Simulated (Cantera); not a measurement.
Dilute partial oxidation

An isothermal, constant-pressure homogeneous reactor starts with C2H4 : O2 : N2 = 0.007 : 0.019 : 1 (molar parts), equivalence ratio 1.1, at 1300 K and 3.26 atm.

Computed with Cantera and GRI-Mech 3.0 (53 species, 325 reactions). GRI-Mech 3.0 was tuned for natural gas; its chemistry of ethylene as a main component is partial and can be far from experiment. The temperature is held fixed by assumption; the heat of reaction is taken as removed at once.

| t (s) | x C2H4 | x O2 | x H2O | x C2H2 | x CH2O |
|---|---|---|---|---|---|
| 0.000200 | 0.00321 | 0.0141 | 0.00306 | 0.000286 | 0.000217 |
| 0.000367 | 0.00113 | 0.00998 | 0.00634 | 0.000286 | 9.39e-5 |
| 0.000675 | 0.000208 | 0.00693 | 0.00901 | 0.000104 | 3.13e-5 |
| 0.00124 | <1e-12 | 0.00207 | 0.0127 | <1e-12 | 6.61e-9 |
| 0.00228 | <1e-12 | 0.000345 | 0.0127 | <1e-12 | 3.10e-10 |
| 0.00419 | <1e-12 | 2.72e-5 | 0.0124 | <1e-12 | 1.30e-10 |
| 0.00770 | <1e-12 | 2.88e-6 | 0.0123 | <1e-12 | 5.24e-11 |
| 0.0141 | <1e-12 | 4.88e-7 | 0.0122 | <1e-12 | 2.57e-11 |
| 0.0260 | <1e-12 | 1.07e-7 | 0.0122 | <1e-12 | 1.50e-11 |
| 0.0477 | <1e-12 | 2.72e-8 | 0.0122 | <1e-12 | 1.01e-11 |
| 0.0877 | <1e-12 | 7.63e-9 | 0.0122 | <1e-12 | 7.73e-12 |
| 0.161 | <1e-12 | 2.32e-9 | 0.0122 | <1e-12 | 6.60e-12 |
| 0.296 | <1e-12 | 7.60e-10 | 0.0121 | <1e-12 | 6.06e-12 |
| 0.544 | <1e-12 | 2.59e-10 | 0.0121 | <1e-12 | 5.80e-12 |
| 1.00 | <1e-12 | 8.69e-11 | 0.0121 | <1e-12 | 5.68e-12 |
x: mole fraction; the columns are a selection and need not sum to one.

Equilibrium at this temperature and pressure: C2H4 <1e-12, O2 <1e-12, H2O 0.0121, C2H2 <1e-12, CH2O 5.52e-12 (gas phase only).
